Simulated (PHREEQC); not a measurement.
Solution (45 °C): 0.055 mol NaHCO3, 4.7e-05 mol Na2HPO4 and 0.14 mol NaCl per kg of water. Closed to the air; pH follows from the charge balance.

Equilibrium calculation in PHREEQC: ion-association model, wateq4f.dat.

| quantity | before | after |
|---|---|---|
| pH | 7.69 | 7.63 |
| ionic strength (mol/kgw) | 0.192 | 0.261 |
| HCO3- (mol/kgw) | 0.0494 | 0.0485 |
| NaHCO3 (mol/kgw) | 0.00278 | 0.00349 |
| CO2 (mol/kgw) | 0.00141 | 0.00153 |
| NaCO3- (mol/kgw) | 0.00104 | 0.00118 |
| SI of Nahcolite (NaHCO3) | -1.91 | -1.81 |
| SI of Halite (NaCl) | -3.48 | -3.19 |

### Question
Name the change that produced these shifts.
(A) Na2HPO4 replaced by NaHS at the same molality
(B) temperature from 45 to 30 °C
(C) NaCl from 0.14 to 0.7 mol/kgw
(D) 0.0082 mol/kgw Na2S added
(E) NaCl from 0.14 to 0.21 mol/kgw

### Answer
E, NaCl from 0.14 to 0.21 mol/kgw

Precipitation was switched off in this run. H3PO4, which wateq4f.dat lacks, is added to it with the constant of phreeqc.dat. Away from 25 °C the constants follow the database's enthalpies or fits; those with neither stay at their 25 °C values.
